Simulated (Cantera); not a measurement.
**Premixed flame**

A freely propagating, adiabatic, planar premixed flame of 8.93 % C₂H₄, 19.1 % O₂, 72.0 % N₂, unburnt at 700 K and 143 Torr; mixture-averaged transport, grid criteria slope 0.08 and curve 0.16, no radiation.

Cantera simulation using GRI-Mech 3.0 (53 species, 325 reactions); the numbers are that mechanism's predictions, not measurements. GRI-Mech 3.0 was tuned for natural gas; its chemistry of ethylene as a main component is partial and can be far from experiment. Burning velocities carry a grid error of a few per cent, more on coarse grids.

```json
[
 {"z (mm)": "-3.46", "T (K)": "700", "u (m/s)": "3.93", "x C₂H₄": "0.0893", "x O₂": "0.191", "x OH": "<1e-8", "x H": "<1e-8", "x C₂H": "<1e-8", "x CH₂": "<1e-8"},
 {"z (mm)": "-2.31", "T (K)": "700", "u (m/s)": "3.93", "x C₂H₄": "0.0892", "x O₂": "0.191", "x OH": "<1e-8", "x H": "<1e-8", "x C₂H": "<1e-8", "x CH₂": "<1e-8"},
 {"z (mm)": "-1.73", "T (K)": "701", "u (m/s)": "3.94", "x C₂H₄": "0.0890", "x O₂": "0.191", "x OH": "1.37e-7", "x H": "3.98e-8", "x C₂H": "<1e-8", "x CH₂": "<1e-8"},
 {"z (mm)": "-1.15", "T (K)": "709", "u (m/s)": "4.01", "x C₂H₄": "0.0884", "x O₂": "0.189", "x OH": "6.35e-6", "x H": "2.43e-6", "x C₂H": "<1e-8", "x CH₂": "<1e-8"},
 {"z (mm)": "-0.577", "T (K)": "926", "u (m/s)": "5.36", "x C₂H₄": "0.0767", "x O₂": "0.167", "x OH": "0.000346", "x H": "0.000356", "x C₂H": "<1e-8", "x CH₂": "4.43e-6"},
 {"z (mm)": "-0.288", "T (K)": "1309", "u (m/s)": "7.78", "x C₂H₄": "0.0509", "x O₂": "0.127", "x OH": "0.00109", "x H": "0.00201", "x C₂H": "3.82e-7", "x CH₂": "3.34e-5"},
 {"z (mm)": "0", "T (K)": "1721", "u (m/s)": "10.5", "x C₂H₄": "0.0188", "x O₂": "0.0792", "x OH": "0.00228", "x H": "0.00542", "x C₂H": "1.12e-5", "x CH₂": "0.000146"},
 {"z (mm)": "0.288", "T (K)": "2018", "u (m/s)": "12.5", "x C₂H₄": "0.00312", "x O₂": "0.0434", "x OH": "0.00431", "x H": "0.0100", "x C₂H": "3.80e-5", "x CH₂": "0.000232"},
 {"z (mm)": "0.577", "T (K)": "2171", "u (m/s)": "13.6", "x C₂H₄": "0.000236", "x O₂": "0.0229", "x OH": "0.00666", "x H": "0.0144", "x C₂H": "2.61e-5", "x CH₂": "0.000127"},
 {"z (mm)": "1.15", "T (K)": "2238", "u (m/s)": "14.0", "x C₂H₄": "3.51e-7", "x O₂": "0.00870", "x OH": "0.00921", "x H": "0.0197", "x C₂H": "1.06e-6", "x CH₂": "4.85e-6"},
 {"z (mm)": "2.31", "T (K)": "2252", "u (m/s)": "14.0", "x C₂H₄": "<1e-8", "x O₂": "0.00492", "x OH": "0.00958", "x H": "0.0222", "x C₂H": "<1e-8", "x CH₂": "<1e-8"},
 {"z (mm)": "4.61", "T (K)": "2261", "u (m/s)": "14.0", "x C₂H₄": "<1e-8", "x O₂": "0.00436", "x OH": "0.00945", "x H": "0.0224", "x C₂H": "<1e-8", "x CH₂": "<1e-8"},
 {"z (mm)": "9.23", "T (K)": "2272", "u (m/s)": "14.1", "x C₂H₄": "<1e-8", "x O₂": "0.00415", "x OH": "0.00932", "x H": "0.0216", "x C₂H": "<1e-8", "x CH₂": "<1e-8"}
]
```
x: mole fraction of selected species; z is measured from the peak of heat release.

```yaml
laminar_burning_velocity: 393 cm/s
thermal_thickness: 1.15 mm
peak x(OH): 0.00960
peak x(H): 0.0224
peak x(C₂H): 3.94e-5
peak x(CH₂): 0.000234
```
